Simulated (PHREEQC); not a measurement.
Part of a PHREEQC output (ion-association model, phreeqc.dat) (species under 1e-09 mol/kgw left out):

```
Initial solution 1.

-----------------------------Solution composition------------------------------

	Elements           Molality       Moles

	Ca                9.500e-04   9.500e-04
	Cl                1.900e-03   1.900e-03
	F                 2.500e-03   2.500e-03
	Mn(2)             2.500e-03   2.500e-03
	Na                2.652e-03   2.652e-03
	S(6)              2.576e-03   2.576e-03

----------------------------Description of solution----------------------------

                                       pH  =   6.627      Charge balance
                                       pe  =   4.000
    Specific Conductance (µS/cm,  54°C)  = 1572
                        Density (g/cm³)  =   0.98674
                               Volume (L)  =   1.01404
                        Activity of water  =   1.000
                 Ionic strength (mol/kgw)  =   1.312e-02
                       Mass of water (kg)  =   1.000e+00
                 Total alkalinity (eq/kg)  =   5.831e-18
                       Temperature (°C)  =  54.00
                  Electrical balance (eq)  =   4.810e-15
 Percent error, 100*(Cat-|An|)/(Cat+|An|)  =   0.00
                               Iterations  =   4
                                  Total H  = 1.110124e+02
                                  Total O  = 5.551652e+01

----------------------------Distribution of species----------------------------

                                               Log       Log       Log    mole V
   Species          Molality    Activity  Molality  Activity     Gamma  cm³/mol

   OH-             3.323e-07   2.932e-07    -6.478    -6.533    -0.054     -3.73
   H+              2.621e-07   2.358e-07    -6.582    -6.627    -0.046      0.00
   H2O             5.551e+01   9.998e-01     1.744    -0.000     0.000     18.27
Ca            9.500e-04
   Ca+2            8.159e-04   5.087e-04    -3.088    -3.294    -0.205    -17.93
   CaSO4           1.341e-04   1.345e-04    -3.872    -3.871     0.001      8.27
Cl            1.900e-03
   Cl-             1.890e-03   1.669e-03    -2.723    -2.777    -0.054     18.28
   MnCl+           9.714e-06   8.621e-06    -5.013    -5.064    -0.052      0.91
   MnCl2           6.263e-09   6.282e-09    -8.203    -8.202     0.001     60.77
F             2.500e-03
   F-              2.474e-03   2.183e-03    -2.607    -2.661    -0.054     -1.51
   MnF+            2.157e-05   1.914e-05    -4.666    -4.718    -0.052     (0)
   NaF             2.919e-06   2.928e-06    -5.535    -5.533     0.001      8.04
   HF              1.335e-06   1.339e-06    -5.875    -5.873     0.001     13.43
   HF2-            1.443e-08   1.277e-08    -7.841    -7.894    -0.053     22.73
Mn(2)         2.500e-03
   Mn+2            2.013e-03   1.268e-03    -2.696    -2.897    -0.201    -19.75
   MnSO4           4.539e-04   4.553e-04    -3.343    -3.342     0.001     13.48
   MnF+            2.157e-05   1.914e-05    -4.666    -4.718    -0.052     (0)
   MnCl+           9.714e-06   8.621e-06    -5.013    -5.064    -0.052      0.91
   MnOH+           1.342e-06   1.191e-06    -5.872    -5.924    -0.052     (0)
   MnCl2           6.263e-09   6.282e-09    -8.203    -8.202     0.001     60.77
Na            2.652e-03
   Na+             2.630e-03   2.331e-03    -2.580    -2.632    -0.052     -0.30
   NaSO4-          1.896e-05   1.686e-05    -4.722    -4.773    -0.051     12.76
   NaF             2.919e-06   2.928e-06    -5.535    -5.533     0.001      8.04
S(6)          2.576e-03
   SO4-2           1.969e-03   1.220e-03    -2.706    -2.914    -0.208     16.48
   MnSO4           4.539e-04   4.553e-04    -3.343    -3.342     0.001     13.48
   CaSO4           1.341e-04   1.345e-04    -3.872    -3.871     0.001      8.27
   NaSO4-          1.896e-05   1.686e-05    -4.722    -4.773    -0.051     12.76
   HSO4-           6.355e-08   5.621e-08    -7.197    -7.250    -0.053     41.43

------------------------------Saturation indices-------------------------------

  Phase               SI** log IAP   log K(327 K,   1 atm)

  Fluorite          1.72     -8.62  -10.34  CaF2
  Gypsum           -1.57     -6.21   -4.63  CaSO4:2H2O
  H2(g)           -21.38    -24.52   -3.14  H2
  H2O(g)           -0.83     -0.00    0.83  H2O
  Halite           -7.00     -5.41    1.59  NaCl
  Hausmannite      -2.16     52.33   54.49  Mn3O4
  Manganite        -4.35     20.99   25.34  MnOOH
  O2(g)           -31.77    -34.81   -3.05  O2
  Pyrochroite      -4.84     10.36   15.20  Mn(OH)2
  Pyrolusite       -5.54     31.61   37.15  MnO2:H2O

**For a gas, SI = log10(fugacity). Fugacity = pressure * phi / 1 atm.
  For ideal gases, phi = 1.
```

Task: What share of the S does its main species hold, and what mean charge does dissolved S carry?

Result: SO4-2 holds 76 % of the S; over all its species the charge per S is -1.54.

No solid was allowed to form. Examples of supersaturated solids here: Fluorite. Others may be too. Constants without temperature data keep their 25 °C values here. Rows of some solids may be left out of the saturation table. The pe isn't typed and stays at its default of 4, so the indices of metals, sulfur and redox gases mean little. Solids whose constants lack an enthalpy keep their 25 °C log K in the table.
